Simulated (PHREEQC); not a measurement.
PHREEQC input (ion-association model, wateq4f.dat):

```
SOLUTION 1
  temp 25
  units mmol/kgw
  pH 7 charge
  N(5) 13
  Ni 6.5
  B 0.68
  S(6) 17
END
```

Output (species under 1e-08 mol/kgw left out):

```
Initial solution 1.

-----------------------------Solution composition------------------------------

	Elements           Molality       Moles

	B                 6.800e-04   6.800e-04
	N(5)              1.300e-02   1.300e-02
	Ni                6.500e-03   6.500e-03
	S(6)              1.700e-02   1.700e-02

----------------------------Description of solution----------------------------

                                       pH  =   1.661      Charge balance
                                       pe  =   4.000
                        Activity of water  =   0.999
                 Ionic strength (mol/kgw)  =   4.763e-02
                       Mass of water (kg)  =   1.000e+00
                 Total alkalinity (eq/kg)  =  -3.400e-02
                       Temperature (°C)  =  25.00
                  Electrical balance (eq)  =  -6.332e-16
 Percent error, 100*(Cat-|An|)/(Cat+|An|)  =  -0.00
                               Iterations  =   9
                                  Total H  = 1.110485e+02
                                  Total O  = 5.561526e+01

----------------------------Distribution of species----------------------------

                                               Log       Log       Log    mole V
   Species          Molality    Activity  Molality  Activity     Gamma  cm³/mol

   H+              2.551e-02   2.183e-02    -1.593    -1.661    -0.068      0.00
   H2O             5.551e+01   9.990e-01     1.744    -0.000     0.000     18.07
B             6.800e-04
   H3BO3           6.800e-04   6.875e-04    -3.167    -3.163     0.005     (0)
N(5)          1.300e-02
   NO3-            1.300e-02   1.053e-02    -1.886    -1.978    -0.092     (0)
Ni            6.500e-03
   Ni+2            5.027e-03   2.317e-03    -2.299    -2.635    -0.336     (0)
   NiSO4           1.472e-03   1.489e-03    -2.832    -2.827     0.005     (0)
   Ni(SO4)2-2      5.714e-07   2.634e-07    -6.243    -6.579    -0.336     (0)
S(6)          1.700e-02
   HSO4-           8.488e-03   6.993e-03    -2.071    -2.155    -0.084     (0)
   SO4-2           7.038e-03   3.295e-03    -2.153    -2.482    -0.330     (0)
   NiSO4           1.472e-03   1.489e-03    -2.832    -2.827     0.005     (0)
   Ni(SO4)2-2      5.714e-07   2.634e-07    -6.243    -6.579    -0.336     (0)

------------------------------Saturation indices-------------------------------

  Phase               SI** log IAP   log K(298 K,   1 atm)

  Bunsenite       -11.76      0.69   12.45  NiO
  H2(g)           -11.32    -14.47   -3.15  H2
  H2O(g)           -1.51     -0.00    1.51  H2O
  Morenosite       -2.76     -5.12   -2.36  NiSO4:7H2O
  Ni(OH)2         -10.11      0.69   10.80  Ni(OH)2
  Ni4(OH)6SO4     -35.06     -3.06   32.00  Ni4(OH)6SO4
  O2(g)           -60.54    -63.44   -2.89  O2
  Retgersite       -3.08     -5.12   -2.04  NiSO4:6H2O

**For a gas, SI = log10(fugacity). Fugacity = pressure * phi / 1 atm.
  For ideal gases, phi = 1.
```

No solid was allowed to form. Rows of some solids may be left out of the saturation table. The pe isn't typed and stays at its default of 4, so the indices of metals, sulfur and redox gases mean little.
